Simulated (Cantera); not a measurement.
Charge: 1 mol CHF3, 0.0082 mol Si, 0.29 mol H2, at 3498 K and 0.0825 Torr.

Method: chemical equilibrium by Gibbs-energy minimisation in Cantera with the NASA 1993 tables (ideal gas, pure condensed phases). Candidate condensed phases: C, C6H6, C7H8, C8H18, Si, SiC; 113 gas species. The tables' values for SiF are old estimates; treat these amounts as uncertain. The numbers say what is thermodynamically allowed, not how fast it happens.

Base state: F 0.536, H 0.281, C 0.176, HF 0.00356, Si 0.00146, C2 0.00128, CF 0.000983, C3 7.59e-5 (mole fractions); condensed: gas only.

### Question
What changes in the equilibrium state with this change: temperature from 3498 K to 1375 K?

### Answer
| species | before | after |
|---|---|---|
| HF | 0.00356 | 0.816 |
| CF4 | <1e-9 | 0.179 |
| SiF4 | <1e-9 | 0.00424 |
| F | 0.536 | 0.000119 |
| H | 0.281 | 7.53e-9 |
| C | 0.176 | <1e-9 |
| Si | 0.00146 | <1e-9 |
| C2 | 0.00128 | <1e-9 |
| CF | 0.000983 | 5.72e-9 |
| C(graphite), mol | 0 | 0.653 |
Gases not in the tables: C2F6 and larger saturated fluorocarbons.

### Question
What changes in the equilibrium state with this change: temperature from 3498 K to 1875 K?

### Answer
```csv
species,before,after
HF,0.00356,0.687
F,0.536,0.150
CF2,1.52e-7,0.0908
H,0.281,4.28e-6
CF4,<1e-9,0.0667
C,0.176,1.56e-8
SiF4,<1e-9,0.00357
CF3,<1e-9,0.00151
Si,0.00146,<1e-9
C2,0.00128,<1e-9
SiF,1.90e-5,<1e-9
"C(graphite), mol",0,0.634
```
Gases not in the tables: C2F6 and larger saturated fluorocarbons.
